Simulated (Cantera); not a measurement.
An isothermal, constant-pressure homogeneous reactor starts with C2H4 : O2 : N2 = 0.0043 : 0.022 : 1 (molar parts), equivalence ratio 0.59, at 1448 K and 7500 Torr.

Computed with Cantera and GRI-Mech 3.0 (53 species, 325 reactions). GRI-Mech 3.0 was tuned for natural gas; its chemistry of ethylene as a main component is partial and can be far from experiment.

x: mole fraction; the columns are a selection and need not sum to one.

| t (s) | x C2H4 | x O2 | x H2 | x N2O | x CO2 | x OH | x C2H2 |
|---|---|---|---|---|---|---|---|
| 2.00e-5 | 0.00417 | 0.0214 | 4.34e-6 | 1.99e-10 | 1.30e-8 | 1.71e-6 | 2.25e-6 |
| 6.02e-5 | 7.17e-5 | 0.0134 | 0.00108 | 1.68e-7 | 0.00114 | 0.000169 | 3.08e-5 |
| 0.000181 | <1e-12 | 0.0111 | 6.80e-5 | 1.26e-6 | 0.00385 | 9.34e-5 | <1e-12 |
| 0.000545 | <1e-12 | ? | ? | ? | ? | ? | <1e-12 |
| 0.00164 | <1e-12 | 0.00908 | 7.85e-6 | 3.01e-6 | 0.00792 | 3.57e-5 | <1e-12 |
| 0.00494 | <1e-12 | 0.00889 | 1.06e-6 | 2.70e-6 | 0.00833 | 1.65e-5 | <1e-12 |
| 0.0149 | <1e-12 | 0.00887 | 1.21e-7 | 1.19e-6 | 0.00838 | 7.08e-6 | <1e-12 |
| 0.0447 | <1e-12 | 0.00887 | 3.04e-8 | 1.24e-7 | 0.00838 | 3.94e-6 | <1e-12 |
| 0.135 | <1e-12 | 0.00887 | 2.61e-8 | 4.74e-8 | 0.00838 | 3.62e-6 | <1e-12 |
| 0.405 | <1e-12 | 0.00887 | 2.61e-8 | 4.73e-8 | 0.00838 | 3.62e-6 | <1e-12 |
| 1.22 | <1e-12 | 0.00887 | 2.61e-8 | 4.73e-8 | 0.00838 | 3.62e-6 | <1e-12 |
| 3.67 | <1e-12 | 0.00887 | 2.61e-8 | 4.73e-8 | 0.00838 | 3.62e-6 | <1e-12 |
| 11.0 | <1e-12 | 0.00887 | 2.61e-8 | 4.73e-8 | 0.00838 | 3.62e-6 | <1e-12 |
| 33.2 | <1e-12 | 0.00887 | 2.61e-8 | 4.73e-8 | 0.00838 | 3.62e-6 | <1e-12 |
| 100 | <1e-12 | 0.00886 | 2.61e-8 | 4.73e-8 | 0.00838 | 3.62e-6 | <1e-12 |

**Question.** Complete the blanks.

**Answer.** 
- 0.000545, x O2: 0.00984
- 0.000545, x H2: 3.06e-5
- 0.000545, x N2O: 2.32e-6
- 0.000545, x CO2: 0.00635
- 0.000545, x OH: 6.31e-5
